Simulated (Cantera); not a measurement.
Mixture: C₂H₄ : O₂ : N₂ = 1 : 3.61 : 15.5 (molar parts), at 2930 Torr, adiabatic and at constant pressure. Ignition delay is the time to a rise of 400 K.

Cantera simulation using GRI-Mech 3.0 (53 species, 325 reactions); the numbers are that mechanism's predictions, not measurements. GRI-Mech 3.0 was tuned for natural gas; its chemistry of ethylene as a main component is partial and can be far from experiment. Where the delays flatten at high temperature, the 400 K rule measures the pace of heat release, not the induction time.

### Question
What does this change do: pressure from 2930 Torr to 3750 Torr?

### Answer
| quantity | before | after |
|---|---|---|
| delay at 1225 K | 0.374 ms | 0.417 ms |
| delay at 1425 K | 18.4 µs | 15.9 µs |
| delay at 1625 K | 6.76 µs | 5.47 µs |
| delay at 1825 K | 3.61 µs | 2.87 µs |
| delay at 2025 K | 2.22 µs | 1.75 µs |
| apparent activation energy between 1925 and 2125 K | 76 kJ/mol | 76 kJ/mol |
